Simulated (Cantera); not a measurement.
Source: NASA polynomial tables (part measured, part estimated), evaluated in Cantera. Values are per mole of reaction as written; species without (g) are pure solids or liquids, kept so even where they would boil at 1 bar. NbO: taken at fixed stoichiometry.

2 NbO + O2(g) = 2 NbO2

```csv
T (K),ΔH° (kJ),ΔS° (J/K),ΔG° (kJ),log10 K
1548,…,…,…,…
1623,-713.2,-148.0,-473.0,15.22
1698,-712.1,-147.4,-461.9,14.21
1773,…,…,…,…
1848,…,…,…,…
1923,-709.7,-146.0,-428.9,11.65
1998,…,…,…,…
```

**Question.** Some entries are withheld; supply them.

**Answer.** 
- 1548, ΔH° (kJ): -714.3
- 1548, ΔS° (J/K): -148.7
- 1548, ΔG° (kJ): -484.1
- 1548, log10 K: 16.34
- 1773, ΔH° (kJ): -711.2
- 1773, ΔS° (J/K): -146.8
- 1773, ΔG° (kJ): -450.9
- 1773, log10 K: 13.28
- 1848, ΔH° (kJ): -710.4
- 1848, ΔS° (J/K): -146.4
- 1848, ΔG° (kJ): -439.9
- 1848, log10 K: 12.43
- 1998, ΔH° (kJ): -709.1
- 1998, ΔS° (J/K): -145.7
- 1998, ΔG° (kJ): -418.0
- 1998, log10 K: 10.93
